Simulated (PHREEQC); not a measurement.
A solution holds 50 mmol/kgw NaAsO2, 17 mmol/kgw H3PO4 and 0.21 mmol/kgw NaCl, at 55 °C. Closed to the air; pH follows from the charge balance.

Model: ion-association model, wateq4f.dat, run in PHREEQC.

Precipitation was switched off in this run.

Question: Order these P species by the share of P that they hold, largest first: NaHPO4-, H2PO4-, HPO4-2.

Answer: HPO4-2 (93 %), NaHPO4- (3.7 %), H2PO4- (3.3 %)

The pH is 8.30 and the ionic strength 0.0654 mol/kgw. H3PO4, which wateq4f.dat lacks, is added to it with the constant of phreeqc.dat. Away from 25 °C the constants follow the database's enthalpies or fits; those with neither stay at their 25 °C values.
